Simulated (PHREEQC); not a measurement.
PHREEQC input (ion-association model, phreeqc.dat):

```
SOLUTION 1
  temp 25
  units mol/kgw
  pH 7 charge
  N(-3) 0.0016
  C(4) 0.0117
  K 0.0093
END
```

Output:

```
Initial solution 1.

-----------------------------Solution composition------------------------------

	Elements           Molality       Moles

	C(4)              1.170e-02   1.170e-02
	K                 9.300e-03   9.300e-03
	N(-3)             1.600e-03   1.600e-03

----------------------------Description of solution----------------------------

                                       pH  =   7.417      Charge balance
                                       pe  =   4.000
    Specific Conductance (µS/cm,  25°C)  = 1193
                        Density (g/cm³)  =   0.99772
                               Volume (L)  =   1.00338
                        Activity of water  =   1.000
                 Ionic strength (mol/kgw)  =   1.090e-02
                       Mass of water (kg)  =   1.000e+00
                 Total alkalinity (eq/kg)  =   1.090e-02
                       Total CO2 (mol/kg)  =   1.170e-02
                       Temperature (°C)  =  25.00
                  Electrical balance (eq)  =  -1.026e-12
 Percent error, 100*(Cat-|An|)/(Cat+|An|)  =  -0.00
                               Iterations  =   4
                                  Total H  = 1.110297e+02
                                  Total O  = 5.554048e+01

----------------------------Distribution of species----------------------------

                                               Log       Log       Log    mole V
   Species          Molality    Activity  Molality  Activity     Gamma  cm³/mol

   OH-             2.950e-07   2.644e-07    -6.530    -6.578    -0.048     -4.03
   H+              4.202e-08   3.826e-08    -7.377    -7.417    -0.041      0.00
   H2O             5.551e+01   9.996e-01     1.744    -0.000     0.000     18.07
C(4)          1.170e-02
   HCO3-           1.084e-02   9.777e-03    -1.965    -2.010    -0.045     24.77
   CO2             8.393e-04   8.414e-04    -3.076    -3.075     0.001     34.43
   CO3-2           1.812e-05   1.198e-05    -4.742    -4.921    -0.180     -4.99
   (CO2)2          1.296e-08   1.300e-08    -7.887    -7.886     0.001     68.87
H(0)          2.068e-26
   H2              1.034e-26   1.036e-26   -25.986   -25.984     0.001     28.61
K             9.300e-03
   K+              9.300e-03   8.339e-03    -2.032    -2.079    -0.047      9.07
N(-3)         1.600e-03
   NH4+            1.579e-03   1.410e-03    -2.802    -2.851    -0.049     18.02
   NH3             2.095e-05   2.101e-05    -4.679    -4.678     0.001     24.42
O(0)          0.000e+00
   O2              0.000e+00   0.000e+00   -40.413   -40.411     0.001     30.40

------------------------------Saturation indices-------------------------------

  Phase               SI** log IAP   log K(298 K,   1 atm)

  CO2(g)           -1.61     -3.07   -1.47  CO2
  H2(g)           -22.88    -25.98   -3.10  H2
  H2O(g)           -1.50     -0.00    1.50  H2O
  NH3(g)           -6.47     -4.68    1.80  NH3
  O2(g)           -37.52    -40.41   -2.89  O2

**For a gas, SI = log10(fugacity). Fugacity = pressure * phi / 1 atm.
  For ideal gases, phi = 1.
```

No solid was allowed to form. Rows of some solids may be left out of the saturation table. The pe isn't typed and stays at its default of 4, so the indices of metals, sulfur and redox gases mean little.
